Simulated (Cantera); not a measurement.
**Ignition delay**

Mixture: C2H4 : O2 : N2 = 1 : 5.77 : 25.4 (molar parts), equivalence ratio 0.52, at 100000 Pa, adiabatic and at constant volume. Ignition delay is the time to a rise of 400 K.

Cantera simulation using GRI-Mech 3.0 (53 species, 325 reactions); the numbers are that mechanism's predictions, not measurements. GRI-Mech 3.0 was tuned for natural gas; its chemistry of ethylene as a main component is partial and can be far from experiment.

```json
[
 {"T0 (K)": "1200", "delay (ms)": "0.361"},
 {"T0 (K)": "1300", "delay (ms)": "0.126"},
 {"T0 (K)": "1400", "delay (ms)": "0.0678"},
 {"T0 (K)": "1500", "delay (ms)": "0.0429"},
 {"T0 (K)": "1600", "delay (ms)": "0.0295"},
 {"T0 (K)": "1700", "delay (ms)": "0.0215"},
 {"T0 (K)": "1800", "delay (ms)": "0.0162"},
 {"T0 (K)": "1900", "delay (ms)": "0.0125"},
 {"T0 (K)": "2000", "delay (ms)": "0.00987"}
]
```

```
Property                                                Value
--------------------------------------------------  ---------
apparent activation energy between 1800 and 2000 K  74 kJ/mol
```
